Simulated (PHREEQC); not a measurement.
0.081 mol of Quartz (SiO2) reacts with 1 kg of water at 60 °C by the database's rate law, with 25 m² per mol, salt factor 1. O2 is buffered at 0.21 atm. CO2 from the air is kept out. Nothing may precipitate in this run.

The numbers come from PHREEQC with the ion-association model, phreeqc.dat.

**Question.** Predict SI of Quartz at time (s) = 12600, 126000, 317000, 1260000.

**Answer.** 
```
time (s)  SI of Quartz
--------  ------------
12600            -4.11
126000           -3.11
317000           -2.71
1260000          -2.11
```

Away from 25 °C the constants follow the database's enthalpies or fits; those with neither stay at their 25 °C values.
